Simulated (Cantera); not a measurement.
An adiabatic, constant-volume homogeneous reactor starts with C2H4 : O2 : N2 = 1 : 2.5 : 9.4 (molar parts), equivalence ratio 1.2, at 1300 K and 0.987 atm. Integrator tolerance rtol = 1e-08.

Detailed kinetics in Cantera: GRI-Mech 3.0 (53 species, 325 reactions). GRI-Mech 3.0 was tuned for natural gas; its chemistry of ethylene as a main component is partial and can be far from experiment.

**Question.** What does this change do: N2 9.4 to 19 parts?

**Answer.** 
| quantity | before | after |
|---|---|---|
| time of steepest temperature rise | 0.103 ms | 0.146 ms |
| temperature at 8.00 s | 2997 K | 2650 K |
| equilibrium temperature | 2997 K | 2650 K |
| x(C2H4) at 8.00 s | <1e-12 (gas-phase equilibrium <1e-12) | <1e-12 (gas-phase equilibrium <1e-12) |
| x(O2) at 8.00 s | 0.0126 (gas-phase equilibrium 0.0126) | 0.00283 (gas-phase equilibrium 0.00283) |
| x(NO2) at 8.00 s | 2.41e-6 (gas-phase equilibrium 2.41e-6) | 4.50e-7 (gas-phase equilibrium 4.50e-7) |
| x(CH3) at 8.00 s | <1e-12 (gas-phase equilibrium <1e-12) | <1e-12 (gas-phase equilibrium <1e-12) |
| x(C2H2) at 8.00 s | <1e-12 (gas-phase equilibrium <1e-12) | <1e-12 (gas-phase equilibrium <1e-12) |

**Question.** What does this change do: O2 2.5 to 1.7 parts?

**Answer.** 
| quantity | before | after |
|---|---|---|
| time of steepest temperature rise | 0.103 ms | 0.121 ms |
| temperature at 8.00 s | 2997 K | 2769 K |
| equilibrium temperature | 2997 K | 2769 K |
| x(C2H4) at 8.00 s | <1e-12 (gas-phase equilibrium <1e-12) | <1e-12 (gas-phase equilibrium <1e-12) |
| x(O2) at 8.00 s | 0.0126 (gas-phase equilibrium 0.0126) | 0.000223 (gas-phase equilibrium 0.000223) |
| x(NO2) at 8.00 s | 2.41e-6 (gas-phase equilibrium 2.41e-6) | 3.75e-8 (gas-phase equilibrium 3.75e-8) |
| x(CH3) at 8.00 s | <1e-12 (gas-phase equilibrium <1e-12) | 9.29e-12 (gas-phase equilibrium 1.05e-11) |
| x(C2H2) at 8.00 s | <1e-12 (gas-phase equilibrium <1e-12) | <1e-12 (gas-phase equilibrium <1e-12) |
